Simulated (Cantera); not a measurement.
A Cantera script and what it prints.

```python
import numpy as np
import cantera as ct

gas_names = """
    C CCL CCL2 CCL3 CCL4 CH CHCL CHCL3 CH2 CH2CL2 CH3 CH3CL CH4 C2 C2CL2 C2CL4 C2CL6 C2H C2HCL
    C2H2,acetylene C2H2,vinylidene C2H3,vinyl C2H4 C2H5 C2H6 C3 C3H3,propargyl C3H4,allene C3H4,propyne
    C3H4,cyclo- C3H5,allyl C3H6,propylene C3H6,cyclo- C3H7,n-propyl C3H7,i-propyl C3H8 C4 C4H2
    C4H4,1,3-cyclo- C4H6,butadiene C4H6,2-butyne C4H6,cyclo- C4H8,1-butene C4H8,cis2-buten
    C4H8,tr2-butene C4H8,isobutene C4H8,cyclo- C4H9,n-butyl C4H9,i-butyl C4H9,s-butyl C4H9,t-butyl
    C4H10,isobutane C4H10,n-butane C5 C5H6,1,3cyclo- C5H8,cyclo- C5H10,1-pentene C5H10,cyclo-
    C5H11,pentyl C5H11,t-pentyl C5H12,n-pentane C5H12,i-pentane CH3C(CH3)2CH3 C6H2 C6H5,phenyl C6H6
    C6H10,cyclo- C6H12,1-hexene C6H12,cyclo- C6H13,n-hexyl C7H7,benzyl C7H8 C7H14,1-heptene
    C7H15,n-heptyl C7H16,n-heptane C8H8,styrene C8H10,ethylbenz C8H16,1-octene C8H17,n-octyl
    C8H18,isooctane C8H18,n-octane C9H19,n-nonyl C10H8,naphthale C10H21,n-decyl C12H9,o-bipheny
    C12H10,bipheny CL CL2 H HCL H2 Si SiC SiC2 SiC4H12 SiCL SiCL2 SiCL3 SiCL4 SiH SiHCL3 SiH2 SiH2CL2
    SiH3 SiH3CL SiH4 Si2 Si2C Si3
""".split()
cond_names = """
    C(gr) C6H6(L) C7H8(L) C8H18(L),n-octa Si(cr) Si(L) SiC(b)
""".split()


def load(file, names, dense=False):
    # The tables refer to 1 bar. Condensed volumes are neglected.
    table = {s.name: s for s in ct.Species.list_from_file(file)}
    out = []
    for n in names:
        d = dict(table[n].input_data)
        d["thermo"] = dict(d["thermo"], **{"reference-pressure": 1e5})
        if dense:
            d["equation-of-state"] = {"model": "constant-volume", "density": "1e6 g/cm^3"}
        out.append(ct.Species.from_dict(d))
    return out


gas = ct.Solution(thermo="ideal-gas", species=load("nasa_gas.yaml", gas_names))
cond = {s.name: ct.Solution(thermo="fixed-stoichiometry", species=[s], name=s.name)
        for s in load("nasa_condensed.yaml", cond_names, dense=True)}
atoms = {
    '(CH3)2SiCl2': {'C': 2, 'H': 6, 'Si': 1, 'CL': 2},
    'HCl': {'H': 1, 'CL': 1},
    'H2': {'H': 2},
}
top_T = {'C(gr)': 4500, 'SiC(b)': 3050}  # K; cautious upper limits of use, not melting points


def equilibrate(T, P, feed):
    n = {}
    for name, mol in feed.items():
        for a, k in atoms[name].items():
            n[a] = n.get(a, 0.0) + k * mol
    gas.TPX = T, P, n
    mass = sum(n.values()) * gas.mean_molecular_weight
    gas.equilibrate("TP")
    valid = [c for c in cond.values() if c.min_temp <= T <= top_T.get(c.name, c.max_temp)]
    mix = ct.Mixture([(gas, mass / gas.mean_molecular_weight)] + [(c, 0.0) for c in valid])
    mix.T, mix.P = T, P
    mix.equilibrate("TP", solver="vcs", rtol=1e-11, max_steps=5000)
    return mix


results = []
feed = {'(CH3)2SiCl2': 1, 'HCl': 4.4, 'H2': 1.2}  # mol
T = 973  # K
P = 5700  # Pa
mix = equilibrate(T, P, feed)
results.append((T, P, feed, dict(zip(mix.species_names, mix.species_moles))))
x = sorted(zip(gas.X, gas.species_names), reverse=True)
print(f"T = {T:g} K  P = {P:g} Pa  gas = {mix.phase_moles(0):.4g} mol")
print("   x: " + "  ".join(f"{s} {v:.3e}" for v, s in x if v > 1e-06))
print("   condensed (mol): " + ("  ".join(f"{mix.phase(i).name} {mix.phase_moles(i):.4g}"
      for i in range(1, mix.n_phases) if mix.phase_moles(i) > 1e-12) or "none"))
```

Result:

```
T = 973 K  P = 5700 Pa  gas = 8.578 mol
   x: H2 5.995e-01  HCL 2.813e-01  SiCL4 1.151e-01  CH4 2.633e-03  SiHCL3 1.379e-03  SiCL3 9.080e-05  SiCL2 2.054e-06  SiH2CL2 1.725e-06
   condensed (mol): C(gr) 1.977
```

Method: chemical equilibrium by Gibbs-energy minimisation in Cantera with the NASA 1993 tables (ideal gas, pure condensed phases). The feed counts by its element totals alone. The tables' values for SiCl3 are old estimates; treat these amounts as uncertain.
